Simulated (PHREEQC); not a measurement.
PHREEQC input (ion-association model, wateq4f.dat):

```
SOLUTION_MASTER_SPECIES
  Amm  AmmH+  0  AmmH  17.031  # ammonia with no redox link, constants of NH4+
SOLUTION_SPECIES
  PO4-3 + 3H+ = H3PO4  # constants of phreeqc.dat
    -log_k 21.721
    -delta_h -10.1 kJ
  AmmH+ = AmmH+
    -log_k 0
  AmmH+ = Amm + H+
    -log_k -9.252
    -delta_h 12.48 kcal
    -analytic 0.6322 -0.001225 -2835.76
    -gamma 2.5 0.0
  AmmH+ + SO4-2 = AmmHSO4-
    -log_k 1.11
    -gamma 5.0 0.0
PHASES
  Amm(g)
    Amm = Amm
    -log_k 1.770
    -delta_h -8.170 kcal
EXCHANGE_SPECIES
  AmmH+ + X- = AmmHX
    -log_k 0.6
SOLUTION 1
  temp 7
  units mol/kgw
  pH 7 charge
  Amm 0.0061
  Si 3.4e-06
  C(4) 0.11
  K 0.22
SOLUTION 2
  temp 7
  units mol/kgw
  pH 7 charge
  P 0.052
  F 0.00042
  Si 3.4e-07
END
SELECTED_OUTPUT 1
  -reset false
  -pH true
  -pe true
  -ionic_strength true
  -water true
  -totals Amm C F K P Si C(-4) C(4)
  -molalities H+ CO3-2 F- K+ PO4-3 H4SiO4 H3SiO4- H2SiO4-2 HPO4-2 H2PO4-
    KHPO4- CO2 HCO3- O2 OH- SiF6-2 HF HF2- H2F2 AmmH+
    Amm H3PO4
  -equilibrium_phases Quartz
PRINT
  -reset false
MIX 1
  1 1
  2 0
EQUILIBRIUM_PHASES 1
  Quartz 0 0
  O2(g) -0.68 10
END
# ... the last block is repeated for the other 20 points of share of solution B
```

Selected output (columns that matter, 12 of 21 rows; share of solution B added in front):

```
share of solution B	pH	mu	Amm	C	F	K	P	Si	m_H+	m_CO3-2	m_F-	m_K+	m_H4SiO4	m_H3SiO4-
0	11.817	0.328	0.0061	0.11	0	0.22	0	3.4e-06	1.9438e-12	0.10792	0	0.22	4.3492e-08	3.2568e-06
0.1	11.017	0.29217	0.0054898	0.098997	4.1999e-05	0.19799	0.0051998	3.0939e-06	1.2201e-11	0.087982	4.1999e-05	0.19759	2.4401e-07	2.8365e-06
0.2	10.64	0.254	0.0048799	0.087997	8.3998e-05	0.17599	0.0104	2.7879e-06	2.8898e-11	0.067235	8.3998e-05	0.17517	4.8301e-07	2.3005e-06
0.25	10.484	0.23488	0.0045749	0.082498	0.000105	0.165	0.013	2.6349e-06	4.1273e-11	0.05685	0.000105	0.16398	6.1487e-07	2.0174e-06
0.35	10.165	0.19677	0.0039649	0.071498	0.000147	0.143	0.0182	2.3289e-06	8.5184e-11	0.036111	0.000147	0.14165	9.1859e-07	1.4095e-06
0.45	9.7167	0.15908	0.0033549	0.060499	0.000189	0.121	0.023399	2.023e-06	2.3682e-10	0.015528	0.000189	0.11939	1.322e-06	7.0086e-07
0.55	7.758	0.12396	0.0027449	0.049497	0.00023099	0.098995	0.028598	1.7169e-06	2.1278e-08	0.00016976	0.00023098	0.097434	1.7073e-06	9.6377e-09
0.65	6.8761	0.093388	0.0021346	0.038493	0.00027295	0.076986	0.033794	1.4107e-06	1.5988e-07	1.2821e-05	0.00027292	0.076127	1.4097e-06	1.0106e-09
0.75	6.2352	0.062051	0.0015245	0.027492	0.0003149	0.054983	0.038988	1.1047e-06	6.8581e-07	1.0281e-06	0.00031474	0.054713	1.1045e-06	1.7355e-10
0.8	5.4495	0.046262	0.0012196	0.021992	0.00033588	0.043984	0.041585	9.5165e-07	4.1292e-06	3.0811e-08	0.00033481	0.043939	9.5163e-07	2.3855e-11
0.9	2.2256	0.029382	0.00060988	0.010998	0.00037792	0.021996	0.046791	6.4587e-07	0.0067764	5.4304e-15	5.7866e-05	0.021996	6.4568e-07	9.3251e-15
1	1.7704	0.018976	0	0	0.00042	0	0.052	3.4e-07	0.018976	0	2.4327e-05	0	3.3996e-07	1.6724e-15
```

Species that the database lacks are ignored. H3PO4, which wateq4f.dat lacks, is added to it with the constant of phreeqc.dat. Constants without temperature data keep their 25 °C values here. SiF6-2 is the database's only silicon fluoride.
